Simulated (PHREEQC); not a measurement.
Part of a PHREEQC output (ion-association model, wateq4f.dat) (species under 1e-09 mol/kgw left out):

```
Initial solution 1.

-----------------------------Solution composition------------------------------

	Elements           Molality       Moles

	Cl                6.300e-02   6.300e-02
	Cu(2)             2.800e-02   2.800e-02
	F                 5.400e-03   5.400e-03
	Fe(2)             2.100e-02   2.100e-02
	Na                1.240e-02   1.240e-02
	S(6)              2.100e-02   2.100e-02

----------------------------Description of solution----------------------------

                                       pH  =   4.872      Charge balance
                                       pe  =   4.000
                        Activity of water  =   0.998
                 Ionic strength (mol/kgw)  =   1.366e-01
                       Mass of water (kg)  =   1.000e+00
                 Total alkalinity (eq/kg)  =   1.874e-11
                       Temperature (°C)  =  25.00
                  Electrical balance (eq)  =   1.706e-11
 Percent error, 100*(Cat-|An|)/(Cat+|An|)  =   0.00
                               Iterations  =   7
                                  Total H  = 1.110126e+02
                                  Total O  = 5.559031e+01

----------------------------Distribution of species----------------------------

                                               Log       Log       Log    mole V
   Species          Molality    Activity  Molality  Activity     Gamma  cm³/mol

   H+              1.652e-05   1.342e-05    -4.782    -4.872    -0.090      0.00
   OH-             1.009e-09   7.440e-10    -8.996    -9.128    -0.132     (0)
   H2O             5.551e+01   9.976e-01     1.744    -0.001     0.000     18.07
Cl            6.300e-02
   Cl-             6.124e-02   4.537e-02    -1.213    -1.343    -0.130     (0)
   CuCl+           1.226e-03   9.157e-04    -2.911    -3.038    -0.127     (0)
   FeCl+           4.914e-04   3.751e-04    -3.309    -3.426    -0.117     (0)
   CuCl2           2.162e-05   2.231e-05    -4.665    -4.651     0.014     (0)
   CuCl3-          4.811e-09   3.592e-09    -8.318    -8.445    -0.127     (0)
Cu(2)         2.800e-02
   Cu+2            2.047e-02   7.498e-03    -1.689    -2.125    -0.436     (0)
   CuSO4           5.602e-03   5.781e-03    -2.252    -2.238     0.014     (0)
   CuCl+           1.226e-03   9.157e-04    -2.911    -3.038    -0.127     (0)
   CuF+            5.884e-04   4.497e-04    -3.230    -3.347    -0.117     (0)
   Cu2(OH)2+2      3.982e-05   1.359e-05    -4.400    -4.867    -0.467     (0)
   CuCl2           2.162e-05   2.231e-05    -4.665    -4.651     0.014     (0)
   CuOH+           7.464e-06   5.573e-06    -5.127    -5.254    -0.127     (0)
   Cu(OH)2         8.385e-07   8.653e-07    -6.076    -6.063     0.014     (0)
   CuCl3-          4.811e-09   3.592e-09    -8.318    -8.445    -0.127     (0)
F             5.400e-03
   F-              4.470e-03   3.296e-03    -2.350    -2.482    -0.132     (0)
   CuF+            5.884e-04   4.497e-04    -3.230    -3.347    -0.117     (0)
   FeF+            2.583e-04   1.974e-04    -3.588    -3.705    -0.117     (0)
   HF              6.430e-05   6.635e-05    -4.192    -4.178     0.014     (0)
   NaF             1.708e-05   1.762e-05    -4.768    -4.754     0.014     (0)
   HF2-            1.138e-06   8.391e-07    -5.944    -6.076    -0.132     (0)
   H2F2            1.112e-08   1.147e-08    -7.954    -7.940     0.014     (0)
Fe(2)         2.100e-02
   Fe+2            1.635e-02   5.989e-03    -1.786    -2.223    -0.436     (0)
   FeSO4           3.897e-03   4.022e-03    -2.409    -2.396     0.014     (0)
   FeCl+           4.914e-04   3.751e-04    -3.309    -3.426    -0.117     (0)
   FeF+            2.583e-04   1.974e-04    -3.588    -3.705    -0.117     (0)
   FeHSO4+         4.643e-07   3.549e-07    -6.333    -6.450    -0.117     (0)
   FeOH+           1.844e-07   1.408e-07    -6.734    -6.852    -0.117     (0)
Na            1.240e-02
   Na+             1.215e-02   9.292e-03    -1.915    -2.032    -0.117     (0)
   NaSO4-          2.286e-04   1.759e-04    -3.641    -3.755    -0.114     (0)
   NaF             1.708e-05   1.762e-05    -4.768    -4.754     0.014     (0)
S(6)          2.100e-02
   SO4-2           1.127e-02   3.776e-03    -1.948    -2.423    -0.475     (0)
   CuSO4           5.602e-03   5.781e-03    -2.252    -2.238     0.014     (0)
   FeSO4           3.897e-03   4.022e-03    -2.409    -2.396     0.014     (0)
   NaSO4-          2.286e-04   1.759e-04    -3.641    -3.755    -0.114     (0)
   HSO4-           6.526e-06   4.929e-06    -5.185    -5.307    -0.122     (0)
   FeHSO4+         4.643e-07   3.549e-07    -6.333    -6.450    -0.117     (0)

------------------------------Saturation indices-------------------------------

  Phase               SI** log IAP   log K(298 K,   1 atm)

  Antlerite         2.40     10.69    8.29  Cu3(OH)4SO4
  Atacamite         1.68      9.02    7.34  Cu2(OH)3Cl
  Brochantite       2.96     18.30   15.34  Cu4(OH)6SO4
  Chalcanthite     -1.91     -4.55   -2.64  CuSO4:5H2O
  Cu(OH)2          -1.02      7.62    8.64  Cu(OH)2
  CuF2             -6.47     -7.09   -0.62  CuF2
  CuF2:2H2O        -2.54     -7.09   -4.55  CuF2:2H2O
  CuOCuSO4         -8.46      3.07   11.53  CuO:CuSO4
  CuSO4            -7.56     -4.55    3.01  CuSO4
  H2(g)           -17.74    -20.89   -3.15  H2
  H2O(g)           -1.51     -0.00    1.51  H2O
  Halite           -4.96     -3.38    1.58  NaCl
  Langite           1.51     18.30   16.79  Cu4(OH)6SO4:H2O
  Melanothallite   -8.54     -4.81    3.73  CuCl2
  Melanterite      -2.44     -4.65   -2.21  FeSO4:7H2O
  Mirabilite       -5.38     -6.50   -1.11  Na2SO4:10H2O
  O2(g)           -47.70    -50.59   -2.89  O2
  Tenorite         -0.00      7.62    7.62  CuO
  Thenardite       -6.31     -6.49   -0.18  Na2SO4

**For a gas, SI = log10(fugacity). Fugacity = pressure * phi / 1 atm.
  For ideal gases, phi = 1.
```

Q: What share of the Cl does its main species hold, and what mean charge does dissolved Cl carry?

A: Cl- holds 97 % of the Cl; over all its species the charge per Cl is -0.94.

Precipitation was switched off in this run. The solution is supersaturated, for example in Atacamite, Antlerite, so a real one may precipitate; this is no full list. Complexes and solids missing from the database can't appear. Fluoro complexes past AlF4- and FeF3 are missing from the database. Rows of some solids may be left out of the saturation table. The pe isn't typed and stays at its default of 4, so the indices of metals, sulfur and redox gases mean little.
